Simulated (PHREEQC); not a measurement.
Synthetic water in mg/L, 25 °C, pH 2.72, pe 8.6:

| constituent | mg/L |
|---|---|
| Na | 153 |
| K | 46 |
| Ca | 207 |
| Mg | 5.33 |
| Cl | 34.7 |
| S(6) as SO4 | 1080 |
| Ba | 2.75 |
| Fe(3) | 47.4 |

Valence states are taken as typed.

Equilibrium calculation in PHREEQC: ion-association model, phreeqc.dat.

```csv
quantity,before,after
ionic strength (mol/kgw),0.0301,0.0309
SO4-2 (mol/kgw),0.00785,0.00822
Ca+2 (mol/kgw),0.00370,0.00380
CaSO4 (mol/kgw),0.00145,0.00136
HSO4- (mol/kgw),0.000905,0.000642
FeSO4+ (mol/kgw),0.000655,0.000682
SI of Gypsum (CaSO4:2H2O),-0.50,-0.44
```

Problem. What was changed between the two runs?
(A) temperature from 25 to 5 °C at the same typed pH
(B) all concentrations times 2 at the same typed pH
(C) Na from 153 to 76.5 mg/L

Solution. A, temperature from 25 to 5 °C at the same typed pH

This is a speciation only: nothing precipitates in the calculation. Some of these states are supersaturated (in Barite, Jarosite-K, for instance). At this temperature some constants are extrapolated from 25 °C, and those without enthalpy data are left unchanged.
